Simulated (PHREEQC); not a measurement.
PHREEQC input (ion-association model, phreeqc.dat):

```
SOLUTION 1
  temp 25
  units mol/kgw
  pH 7 charge
  F 0.1592
  K 0.0092
  Si 2.9e-07
  Cl 4.8e-05
END
```

Output (species under 1e-08 mol/kgw left out):

```
Initial solution 1.

-----------------------------Solution composition------------------------------

	Elements           Molality       Moles

	Cl                4.800e-05   4.800e-05
	F                 1.592e-01   1.592e-01
	K                 9.200e-03   9.200e-03
	Si                2.900e-07   2.900e-07

----------------------------Description of solution----------------------------

                                       pH  =   2.075      Charge balance
                                       pe  =   4.000
    Specific Conductance (µS/cm,  25°C)  = 4242
                        Density (g/cm³)  =   0.99869
                               Volume (L)  =   1.00485
                        Activity of water  =   0.997
                 Ionic strength (mol/kgw)  =   1.864e-02
                       Mass of water (kg)  =   1.000e+00
                 Total alkalinity (eq/kg)  =  -1.500e-01
                       Temperature (°C)  =  25.00
                  Electrical balance (eq)  =  -7.095e-18
 Percent error, 100*(Cat-|An|)/(Cat+|An|)  =  -0.00
                               Iterations  =  20
                                  Total H  = 1.111625e+02
                                  Total O  = 5.550622e+01

----------------------------Distribution of species----------------------------

                                               Log       Log       Log    mole V
   Species          Molality    Activity  Molality  Activity     Gamma  cm³/mol

   H+              9.439e-03   8.420e-03    -2.025    -2.075    -0.050      0.00
   H2O             5.551e+01   9.971e-01     1.744    -0.001     0.000     18.07
Cl            4.800e-05
   Cl-             4.800e-05   4.185e-05    -4.319    -4.378    -0.060     18.17
F             1.592e-01
   HF              1.343e-01   1.349e-01    -0.872    -0.870     0.002     12.50
   F-              1.227e-02   1.068e-02    -1.911    -1.971    -0.060     -1.22
   HF2-            6.322e-03   5.527e-03    -2.199    -2.258    -0.058     22.16
   SiF6-2          2.900e-07   1.717e-07    -6.538    -6.765    -0.228     42.97
K             9.200e-03
   K+              9.200e-03   8.015e-03    -2.036    -2.096    -0.060      9.10
Si            2.900e-07
   SiF6-2          2.900e-07   1.717e-07    -6.538    -6.765    -0.228     42.97

------------------------------Saturation indices-------------------------------

  Phase               SI** log IAP   log K(298 K,   1 atm)

  Chalcedony      -13.27    -16.82   -3.55  SiO2
  H2(g)           -12.20    -15.30   -3.10  H2
  H2O(g)           -1.50     -0.00    1.50  H2O
  O2(g)           -58.89    -61.78   -2.89  O2
  Quartz          -12.84    -16.82   -3.98  SiO2
  SiO2(a)         -14.11    -16.82   -2.71  SiO2
  Sylvite          -7.37     -6.47    0.90  KCl

**For a gas, SI = log10(fugacity). Fugacity = pressure * phi / 1 atm.
  For ideal gases, phi = 1.
```

No solid was allowed to form. SiF6-2 is the database's only silicon fluoride. Rows of some solids may be left out of the saturation table. The pe isn't typed and stays at its default of 4, so the indices of metals, sulfur and redox gases mean little. The printed conductance leaves out ions that have no diffusion coefficient in the database.
